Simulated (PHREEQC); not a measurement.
## Brine: an equilibrium model

Solution (25 °C): 0.56 mol Na2SO4, 0.25 mol SrCl2 and 0.38 mol KBr per kg of water. Closed to the air; pH follows from the charge balance.

Computed with PHREEQC (Pitzer model, pitzer.dat).

Each row changes one thing in this solution. Precipitation was switched off in this run.

| case | pH | SI of Mirabilite (Na2SO4:10H2O) | SI of Arcanite (K2SO4) |
|---|---|---|---|
| as made | 7.20 | -1.05 | -1.28 |
| SrCl2 left out | 7.31 | -0.91 | -1.15 |
| KBr from 0.38 to 0.076 mol/kgw | 7.21 | -0.96 | -2.62 |
| KBr replaced by KCl at the same molality | 7.21 | -1.05 | -1.27 |
| diluted 10-fold with water | 7.14 | -2.98 | -3.28 |
| 0.022 mol/kgw NaOH added | 11.96 | -1.03 | -1.28 |

Some of these states are supersaturated (in Celestite, for instance).
